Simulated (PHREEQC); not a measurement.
Brine (model solution)

Consider water at 25 °C with 1.5 mol Na2SO4 per kg of water. Closed to the air; pH follows from the charge balance.

Model: Pitzer model, pitzer.dat, run in PHREEQC.

Task: Give the saturation index SI = log(IAP/K) of Mirabilite (Na2SO4:10H2O), Thenardite (Na2SO4), before anything precipitates. Which could form?

Result: Mirabilite -0.15; Thenardite -0.87. All of them are undersaturated.

A positive SI says that a solid can form, not how fast.
